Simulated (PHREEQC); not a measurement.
**Brine (model solution)**

Dissolve 1.7 mol KCl, 0.12 mol K2SO4 and 0.85 mol LiCl per kg of water at 25 °C. Closed to the air; pH follows from the charge balance.

Model: Pitzer model, pitzer.dat, run in PHREEQC.

Problem. Give the saturation index SI = log(IAP/K) of Sylvite (KCl), Arcanite (K2SO4), before anything precipitates. Which could form?

Solution. Sylvite -0.63; Arcanite -0.38. All of them are undersaturated.
